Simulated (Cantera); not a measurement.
Dilute partial oxidation

An isothermal, constant-pressure homogeneous reactor starts with 0.630 % C₂H₆, 0.886 % O₂, 98.5 % N₂, equivalence ratio 2.5, at 1275 K and 10.0 bar.

Computed with Cantera and GRI-Mech 3.0 (53 species, 325 reactions).

```csv
t (s),x C₂H₆,x O₂,x H₂,x O,x CH₄,x HO₂
3.00e-6,0.00630,0.00886,5.23e-9,7.57e-11,1.04e-8,2.32e-9
1.28e-5,0.00630,0.00886,2.51e-7,8.31e-10,1.80e-7,1.09e-7
5.46e-5,0.00628,0.00886,1.10e-5,8.21e-9,2.48e-6,3.49e-6
0.000233,0.00563,0.00868,0.000424,8.58e-8,1.70e-5,3.17e-5
0.000994,0.000415,0.00440,0.00485,4.47e-7,0.000637,1.35e-5
0.00424,4.76e-5,0.00102,0.00623,3.75e-8,0.00116,1.52e-6
0.0181,1.55e-5,0.000269,0.00655,2.97e-9,0.00129,2.06e-7
0.0772,4.79e-6,6.41e-5,0.00671,2.06e-10,0.00135,2.01e-8
0.330,1.50e-6,1.11e-5,0.00683,1.13e-11,0.00138,1.30e-9
1.41,7.66e-7,5.31e-7,0.00692,<1e-12,0.00139,3.59e-11
6.00,7.48e-7,1.50e-11,0.00711,<1e-12,0.00143,<1e-12
```
x: mole fraction; the columns are a selection and need not sum to one.

Equilibrium at this temperature and pressure: C₂H₆ <1e-12, O₂ <1e-12, H₂ 0.0151, O <1e-12, CH₄ 1.12e-7, HO₂ <1e-12 (gas phase only).
